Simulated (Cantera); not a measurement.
# Reactions in the system Cl-H-Li-N

Source: NASA polynomial tables (part measured, part estimated), evaluated in Cantera. Values are per mole of reaction as written; species without (g) are pure solids or liquids, kept so even where they would boil at 1 bar.

2 N2(g) + 3 LiCl + 6 H2(g) → Li3N + 3 NH4Cl

```json
[
 {"T (K)": "448", "ΔH° (kJ)": "115.9", "ΔS° (J/K)": "-1000.3", "ΔG° (kJ)": "564.1", "log10 K": "-65.77"},
 {"T (K)": "473", "ΔH° (kJ)": "127.5", "ΔS° (J/K)": "-974.9", "ΔG° (kJ)": "588.7", "log10 K": "-65.01"},
 {"T (K)": "498", "ΔH° (kJ)": "126.8", "ΔS° (J/K)": "-976.6", "ΔG° (kJ)": "613.1", "log10 K": "-64.30"},
 {"T (K)": "523", "ΔH° (kJ)": "126.2", "ΔS° (J/K)": "-977.7", "ΔG° (kJ)": "637.5", "log10 K": "-63.67"},
 {"T (K)": "548", "ΔH° (kJ)": "125.8", "ΔS° (J/K)": "-978.3", "ΔG° (kJ)": "662.0", "log10 K": "-63.10"},
 {"T (K)": "573", "ΔH° (kJ)": "125.7", "ΔS° (J/K)": "-978.5", "ΔG° (kJ)": "686.4", "log10 K": "-62.57"},
 {"T (K)": "598", "ΔH° (kJ)": "125.8", "ΔS° (J/K)": "-978.4", "ΔG° (kJ)": "710.9", "log10 K": "-62.09"},
 {"T (K)": "623", "ΔH° (kJ)": "126.1", "ΔS° (J/K)": "-977.9", "ΔG° (kJ)": "735.3", "log10 K": "-61.65"},
 {"T (K)": "648", "ΔH° (kJ)": "126.7", "ΔS° (J/K)": "-977.0", "ΔG° (kJ)": "759.8", "log10 K": "-61.24"},
 {"T (K)": "673", "ΔH° (kJ)": "127.4", "ΔS° (J/K)": "-975.9", "ΔG° (kJ)": "784.2", "log10 K": "-60.86"}
]
```
